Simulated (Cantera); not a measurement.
A closed system holds: 1 mol Si(CH₃)₄, 1.1 mol C₂H₂, a varied amount of H₂, equilibrated at 38.0 mbar.

Method: chemical equilibrium by Gibbs-energy minimisation in Cantera with the NASA 1993 tables (ideal gas, pure condensed phases). Candidate condensed phases: C, C₆H₆, C₇H₈, C₈H₁₈, Si, SiC; 87 gas species. Equilibrium is a limit: real reactors are often held back by kinetics, nucleation or transport.

What condenses at these points (T in K, n(H₂) in mol): (2473, 68); (1873, 39); (1773, 39); (2373, 4.4); (1673, 68)?


| T (K) | n(H₂) in mol | condensed phases | Si condensed (%) |
|---|---|---|---|
| 2473 | 68 | C | 0.0 |
| 1873 | 39 | C + SiC | 99.9 |
| 1773 | 39 | C + SiC | 100.0 |
| 2373 | 4.4 | C + SiC | 85.9 |
| 1673 | 68 | C + SiC | 100.0 |
